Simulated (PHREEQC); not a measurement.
Part of a PHREEQC output (ion-association model, wateq4f.dat) (species under 1e-09 mol/kgw left out):

```
Initial solution 1.

-----------------------------Solution composition------------------------------

	Elements           Molality       Moles

	Cl                1.820e-03   1.820e-03
	Mn(2)             9.100e-04   9.100e-04
	S(6)              6.900e-03   6.900e-03

----------------------------Description of solution----------------------------

                                       pH  =   1.996      Charge balance
                                       pe  =   4.000
                        Activity of water  =   1.000
                 Ionic strength (mol/kgw)  =   1.765e-02
                       Mass of water (kg)  =   1.000e+00
                 Total alkalinity (eq/kg)  =  -1.380e-02
                       Temperature (°C)  =  20.00
                  Electrical balance (eq)  =   7.685e-11
 Percent error, 100*(Cat-|An|)/(Cat+|An|)  =   0.00
                               Iterations  =   9
                                  Total H  = 1.110262e+02
                                  Total O  = 5.553382e+01

----------------------------Distribution of species----------------------------

                                               Log       Log       Log    mole V
   Species          Molality    Activity  Molality  Activity     Gamma  cm³/mol

   H+              1.127e-02   1.009e-02    -1.948    -1.996    -0.048      0.00
   H2O             5.551e+01   9.996e-01     1.744    -0.000     0.000     18.05
Cl            1.820e-03
   Cl-             1.817e-03   1.589e-03    -2.741    -2.799    -0.058     (0)
   MnCl+           3.271e-06   2.880e-06    -5.485    -5.541    -0.055     (0)
   MnCl2           1.990e-09   1.999e-09    -8.701    -8.699     0.002     (0)
Mn(2)         9.100e-04
   Mn+2            7.266e-04   4.449e-04    -3.139    -3.352    -0.213     (0)
   MnSO4           1.801e-04   1.808e-04    -3.745    -3.743     0.002     (0)
   MnCl+           3.271e-06   2.880e-06    -5.485    -5.541    -0.055     (0)
   MnCl2           1.990e-09   1.999e-09    -8.701    -8.699     0.002     (0)
S(6)          6.900e-03
   SO4-2           4.194e-03   2.519e-03    -2.377    -2.599    -0.221     (0)
   HSO4-           2.526e-03   2.220e-03    -2.597    -2.654    -0.056     (0)
   MnSO4           1.801e-04   1.808e-04    -3.745    -3.743     0.002     (0)

------------------------------Saturation indices-------------------------------

  Phase               SI** log IAP   log K(293 K,   1 atm)

  Birnessite      -30.97     12.63   43.60  MnO2
  H2(g)           -11.99    -15.12   -3.13  H2
  H2O(g)           -1.64     -0.00    1.64  H2O
  Hausmannite     -48.37     13.91   62.29  Mn3O4
  Manganite       -18.70      6.64   25.34  MnOOH
  MnCl2:4H2O      -11.44     -8.95    2.49  MnCl2:4H2O
  MnSO4            -8.81     -5.95    2.86  MnSO4
  Nsutite         -29.93     12.63   42.56  MnO2
  O2(g)           -60.93    -63.78   -2.85  O2
  Pyrochroite     -14.56      0.64   15.20  Mn(OH)2
  Pyrolusite      -29.56     12.63   42.19  MnO2

**For a gas, SI = log10(fugacity). Fugacity = pressure * phi / 1 atm.
  For ideal gases, phi = 1.
```

Question: What share of the Mn does its main species hold, and what mean charge does dissolved Mn carry?

Answer: Mn+2 holds 80 % of the Mn; over all its species the charge per Mn is 1.60.

This is a speciation only: nothing precipitates in the calculation. Rows of some solids may be left out of the saturation table. The pe isn't typed and stays at its default of 4, so the indices of metals, sulfur and redox gases mean little.
